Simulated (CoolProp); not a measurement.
A single-stage vapour-compression cycle with the fluid: evaporating at 200.15 K (dew point), condensing at 227.15 K (bubble point), superheat 2 K, subcooling 0 K, compressor efficiency 0.8, no pressure losses. The same conditions are run with several fluids, on thermodynamics alone (safety and materials aside).

The numbers come from the reference Helmholtz-energy equation of state of each fluid (nitrous oxide: Lemmon 2006; propane: Lemmon 2009; R115: Lemmon 2016; R143a: Lemmon and Jacobsen 2000; CHF3 (R23): Penoncello 2003; R22: Kamei 1995) in CoolProp.

```
fluid          cooling COP  pressure ratio  discharge temperature (K)  refrigerating effect (kJ/kg)  volumetric capacity (kJ/m³)
-------------  -----------  --------------  -------------------------  ----------------------------  ---------------------------
nitrous oxide         5.09            3.20                      280.3                           310                         2000
propane               5.38            4.18                      257.4                           400                          216
R115                  5.31            4.48                      239.0                           114                          175
R143a                    …               …                      254.5                           210                            …
CHF3 (R23)               …            3.38                      265.7                           198                         1450
R22                   5.29            4.69                      276.9                             …                          197
```

### Question
Complete the blanks.

### Answer

- R143a, cooling COP: 5.34
- R143a, pressure ratio: 4.32
- R143a, volumetric capacity (kJ/m³): 266
- CHF3 (R23), cooling COP: 5.14
- R22, refrigerating effect (kJ/kg): 225
